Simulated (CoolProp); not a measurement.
A single-stage vapour-compression cycle with R1234ze(E): evaporating at 245.15 K (dew point), condensing at 279.15 K (bubble point), superheat 10 K, subcooling 8 K, compressor efficiency 0.85, no pressure losses. Each further row changes one setting.

Computed with CoolProp (reference Helmholtz-energy equation of state, Thol 2016).

```
case                              cooling COP  pressure ratio  discharge temperature (K)  refrigerating effect (kJ/kg)  volumetric capacity (kJ/m³)
--------------------------------  -----------  --------------  -------------------------  ----------------------------  ---------------------------
as stated                                5.67            4.00                      295.9                           175                          651
evaporating temperature 250.15 K         6.92            3.17                      294.5                           179                          826
condensing temperature 274.15 K          6.79            3.34                      290.4                           182                          675
subcooling 13 K                          5.88            4.00                      295.9                           182                          675
superheat 20 K                           5.69            4.00                      306.4                           184                          654
compressor efficiency 0.75               5.01            4.00                      300.4                           175                          651
```
